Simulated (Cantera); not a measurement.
## Adiabatic ignition

An adiabatic, constant-pressure homogeneous reactor starts with C2H4 : O2 : N2 = 1 : 2.5 : 9.4 (molar parts), equivalence ratio 1.2, at 1448 K and 760 Torr.

Model: GRI-Mech 3.0 (53 species, 325 reactions), integrated in Cantera. GRI-Mech 3.0 was tuned for natural gas; its chemistry of ethylene as a main component is partial and can be far from experiment.

```tsv
t (s)	T (K)	x C2H4	x O2	x H2O	x CO	x NO
1.00e-6	1448	0.0775	0.194	7.84e-11	3.92e-10	<1e-12
3.74e-6	1448	0.0775	0.194	2.83e-9	7.81e-9	<1e-12
1.40e-5	1448	0.0775	0.194	4.68e-7	1.12e-6	<1e-12
5.23e-5	2558	<1e-12	0.0209	0.0886	0.0967	9.92e-5
0.000196	2750	<1e-12	0.0162	0.0975	0.0904	0.000995
0.000731	2842	<1e-12	0.0130	0.103	0.0882	0.00459
0.00273	2837	<1e-12	0.0119	0.103	0.0887	0.00828
0.0102	2837	<1e-12	0.0118	0.103	0.0887	0.00850
0.0382	2837	<1e-12	0.0118	0.103	0.0887	0.00850
0.143	2837	<1e-12	0.0118	0.103	0.0887	0.00850
0.535	2837	<1e-12	0.0118	0.103	0.0887	0.00850
2.00	2837	<1e-12	0.0118	0.103	0.0887	0.00850
```
x: mole fraction; the columns are a selection and need not sum to one.

The time of steepest temperature rise is 42.0 µs and the temperature at 2.00 s is 2837 K. The equilibrium temperature is 2837 K and the x(C2H4) at 2.00 s is <1e-12 (gas-phase equilibrium <1e-12). The x(O2) at 2.00 s is 0.0118 (gas-phase equilibrium 0.0118) and the x(H2O) at 2.00 s is 0.103 (gas-phase equilibrium 0.103).
